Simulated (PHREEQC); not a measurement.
PHREEQC input (ion-association model, phreeqc.dat):

```
SOLUTION 1
  temp 20
  units mol/kgw
  pH 7 charge
  P 0.12
  K 0.12
  F 0.0026
END
```

Output (species under 1e-10 mol/kgw left out):

```
Initial solution 1.

-----------------------------Solution composition------------------------------

	Elements           Molality       Moles

	F                 2.600e-03   2.600e-03
	K                 1.200e-01   1.200e-01
	P                 1.200e-01   1.200e-01

----------------------------Description of solution----------------------------

                                       pH  =   3.768      Charge balance
                                       pe  =   4.000
    Specific Conductance (µS/cm,  20°C)  = 9352
                        Density (g/cm³)  =   1.00935
                               Volume (L)  =   1.00697
                        Activity of water  =   0.996
                 Ionic strength (mol/kgw)  =   1.203e-01
                       Mass of water (kg)  =   1.000e+00
                 Total alkalinity (eq/kg)  =  -2.600e-03
                       Temperature (°C)  =  20.00
                  Electrical balance (eq)  =   5.103e-17
 Percent error, 100*(Cat-|An|)/(Cat+|An|)  =   0.00
                               Iterations  =  10
                                  Total H  = 1.112550e+02
                                  Total O  = 5.598622e+01

----------------------------Distribution of species----------------------------

                                               Log       Log       Log    mole V
   Species          Molality    Activity  Molality  Activity     Gamma  cm³/mol

   H+              2.083e-04   1.706e-04    -3.681    -3.768    -0.087      0.00
   H2O             5.551e+01   9.959e-01     1.744    -0.002     0.000     18.05
F             2.600e-03
   F-              2.216e-03   1.660e-03    -2.654    -2.780    -0.125     -1.10
   HF              3.779e-04   3.885e-04    -3.423    -3.411     0.012     12.26
   HF2-            3.071e-06   2.373e-06    -5.513    -5.625    -0.112     22.09
K             1.200e-01
   K+              1.200e-01   9.025e-02    -0.921    -1.045    -0.124      9.09
   KHPO4-          7.332e-06   5.708e-06    -5.135    -5.243    -0.109     38.90
P             1.200e-01
   H2PO4-          1.178e-01   9.171e-02    -0.929    -1.038    -0.109     33.73
   H3PO4           2.109e-03   2.168e-03    -2.676    -2.664     0.012     47.12
   HPO4-2          9.087e-05   3.244e-05    -4.042    -4.489    -0.447      7.99
   KHPO4-          7.332e-06   5.708e-06    -5.135    -5.243    -0.109     38.90

------------------------------Saturation indices-------------------------------

  Phase               SI** log IAP   log K(293 K,   1 atm)

  H2(g)           -15.58    -18.66   -3.09  H2
  H2O(g)           -1.64     -0.00    1.63  H2O
  O2(g)           -53.84    -56.70   -2.85  O2

**For a gas, SI = log10(fugacity). Fugacity = pressure * phi / 1 atm.
  For ideal gases, phi = 1.
```

Precipitation was switched off in this run. Rows of some solids may be left out of the saturation table. The pe isn't typed and stays at its default of 4, so the indices of metals, sulfur and redox gases mean little.
